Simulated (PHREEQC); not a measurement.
Model water analysis in mg/L, 20 °C, pH 7.48, pe 8.4:

```tsv
constituent	mg/L
Na	167
K	106
Ca	144
Mg	70.3
Cl	218
S(6) as SO4	553
Alkalinity as HCO3	310
Ni	5.38
Cd	0.353
Ba	2.75
Sr	23.4
```

Valence states are taken as typed.

Model: ion-association model, wateq4f.dat, run in PHREEQC.

Precipitation was switched off in this run.

Question: Predict the ionic strength, charge-balance error.

Answer: ionic strength 0.0298 mol/kgw; charge-balance error 2.4 %.

Question: In which forms is S present?

Answer: SO4-2 75 %, CaSO4 12 %, MgSO4 10 %, NaSO4- 1.4 %, SrSO4 0.8 %, KSO4- 0.7 % of the S.

Saturation is exceeded, for instance for Barite, Otavite; the values hold only as long as no solid forms. Species that the database lacks are ignored. The database's nickel carbonate constants are estimates that later reviews lower a good deal.
